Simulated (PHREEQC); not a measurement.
PHREEQC input (ion-association model, phreeqc.dat):

```
SOLUTION 1
  temp 25
  units mmol/kgw
  pH 7 charge
  N(5) 40
  Cu(2) 20
  S(6) 13.176
  Na 26
END
```

Output (species under 1e-12 mol/kgw left out):

```
Initial solution 1.

-----------------------------Solution composition------------------------------

	Elements           Molality       Moles

	Cu(2)             2.000e-02   2.000e-02
	N(5)              4.000e-02   4.000e-02
	Na                2.600e-02   2.600e-02
	S(6)              1.318e-02   1.318e-02

----------------------------Description of solution----------------------------

                                       pH  =   3.658      Charge balance
                                       pe  =   4.000
    Specific Conductance (µS/cm,  25°C)  = 5764
                        Density (g/cm³)  =   1.00169
                               Volume (L)  =   1.00392
                        Activity of water  =   0.998
                 Ionic strength (mol/kgw)  =   8.095e-02
                       Mass of water (kg)  =   1.000e+00
                 Total alkalinity (eq/kg)  =  -3.520e-04
                       Temperature (°C)  =  25.00
                  Electrical balance (eq)  =   5.239e-15
 Percent error, 100*(Cat-|An|)/(Cat+|An|)  =   0.00
                               Iterations  =   8
                                  Total H  = 1.110128e+02
                                  Total O  = 5.567892e+01

----------------------------Distribution of species----------------------------

                                               Log       Log       Log    mole V
   Species          Molality    Activity  Molality  Activity     Gamma  cm³/mol

   H+              2.636e-04   2.198e-04    -3.579    -3.658    -0.079      0.00
   OH-             5.913e-11   4.597e-11   -10.228   -10.338    -0.109     -3.78
   H2O             5.551e+01   9.984e-01     1.744    -0.001     0.000     18.07
Cu(2)         2.000e-02
   Cu+2            1.561e-02   6.630e-03    -1.807    -2.178    -0.372    -26.01
   CuSO4           4.389e-03   4.472e-03    -2.358    -2.349     0.008     13.09
   CuOH+           3.840e-07   3.011e-07    -6.416    -6.521    -0.106     (0)
   Cu2(OH)2+2      1.002e-07   3.967e-08    -6.999    -7.402    -0.402     (0)
   Cu(OH)2         2.804e-09   2.857e-09    -8.552    -8.544     0.008     (0)
N(5)          4.000e-02
   NO3-            4.000e-02   3.081e-02    -1.398    -1.511    -0.113     29.73
Na            2.600e-02
   Na+             2.558e-02   2.039e-02    -1.592    -1.691    -0.098     -1.13
   NaSO4-          4.216e-04   3.376e-04    -3.375    -3.472    -0.096     16.01
S(6)          1.318e-02
   SO4-2           8.276e-03   3.304e-03    -2.082    -2.481    -0.399     15.47
   CuSO4           4.389e-03   4.472e-03    -2.358    -2.349     0.008     13.09
   NaSO4-          4.216e-04   3.376e-04    -3.375    -3.472    -0.096     16.01
   HSO4-           8.901e-05   7.061e-05    -4.051    -4.151    -0.101     40.51

------------------------------Saturation indices-------------------------------

  Phase               SI** log IAP   log K(298 K,   1 atm)

  H2(g)           -15.36    -18.47   -3.10  H2
  H2O(g)           -1.50     -0.00    1.50  H2O
  O2(g)           -52.56    -55.45   -2.89  O2

**For a gas, SI = log10(fugacity). Fugacity = pressure * phi / 1 atm.
  For ideal gases, phi = 1.
```

No solid was allowed to form. Rows of some solids may be left out of the saturation table. The pe isn't typed and stays at its default of 4, so the indices of metals, sulfur and redox gases mean little.
